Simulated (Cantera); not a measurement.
A Cantera script and what it prints.

```python
import numpy as np
import cantera as ct

gas_names = """
    Br Br2 H HBr H2 Si SiBr SiBr2 SiBr3 SiBr4 SiH SiHBr3 SiH2 SiH2Br2 SiH3 SiH3Br SiH4 Si2 Si3
""".split()
cond_names = """
    Br2(cr) Br2(L) Si(cr) Si(L)
""".split()


# ... load() reads the species with a 1 bar reference pressure and builds the phases ...
atoms = {
    'Si': {'Si': 1},
    'HBr': {'H': 1, 'Br': 1},
}
top_T = {}  # K; cautious upper limits of use, not melting points


# ... equilibrate(T, P, feed) seeds the gas with the atoms and calls Mixture.equilibrate('TP', solver="vcs", rtol=1e-11, max_steps=5000) ...
results = []
T = 1200  # K
P = 10000  # Pa
for m in [1.5, 1.7, 2, 2.4, 2.8, 3.2, 3.8, 4.4, 5.1, 6, 7, 8.2]:
    feed = {'Si': 1, 'HBr': m}  # mol
    mix = equilibrate(T, P, feed)
    results.append((T, P, feed, dict(zip(mix.species_names, mix.species_moles))))

top = {s: max(r[3][s] / sum(r[3][g] for g in gas_names) for r in results) for s in gas_names}
cols = sorted((s for s in top if top[s] > 0.001), key=lambda s: -top[s])[:6]
seen = [c for c in cond_names if any(r[3].get(c, 0) > 1e-12 for r in results)]
print("log10 of partial pressures in bar; condensed amounts in mol")
print(f"{'n(HBr)':>10s}" + "".join(f"{s[:9]:>10s}" for s in cols + seen))
for T, P, feed, n in results:
    ng = sum(n[g] for g in gas_names)
    print(f"{feed['HBr']:10.4g}" + "".join(f"{np.log10(max(n[s] / ng * P / 1e5, 1e-99)):10.3f}" for s in cols)
          + "".join(f"{n.get(c, 0):10.4g}" for c in seen))
```

Output:

```
log10 of partial pressures in bar; condensed amounts in mol
    n(HBr)       HBr        H2     SiBr4     SiBr2    SiHBr3     SiBr3    Si(cr)
       1.5    -1.874    -1.258    -1.636    -2.273    -2.807    -2.871    0.6241
       1.7    -1.874    -1.258    -1.636    -2.273    -2.807    -2.871     0.574
         2    -1.874    -1.258    -1.636    -2.273    -2.807    -2.871    0.4988
       2.4    -1.874    -1.258    -1.636    -2.273    -2.807    -2.871    0.3986
       2.8    -1.874    -1.258    -1.636    -2.273    -2.807    -2.871    0.2984
       3.2    -1.874    -1.258    -1.636    -2.273    -2.807    -2.871    0.1981
       3.8    -1.874    -1.258    -1.636    -2.273    -2.807    -2.871   0.04776
       4.4    -1.726    -1.278    -1.624    -2.577    -2.963    -3.017         0
       5.1    -1.532    -1.333    -1.656    -3.052    -3.243    -3.270         0
         6    -1.387    -1.409    -1.722    -3.483    -3.530    -3.519         0
         7    -1.297    -1.484    -1.793    -3.810    -3.767    -3.718         0
       8.2    -1.232    -1.561    -1.868    -4.091    -3.983    -3.896         0
```

Cantera equilibrium calculation (NASA polynomials, part measured and part estimated; ideal gas, pure solids and liquids). The tables' values for SiBr3 are old estimates; treat these amounts as uncertain.
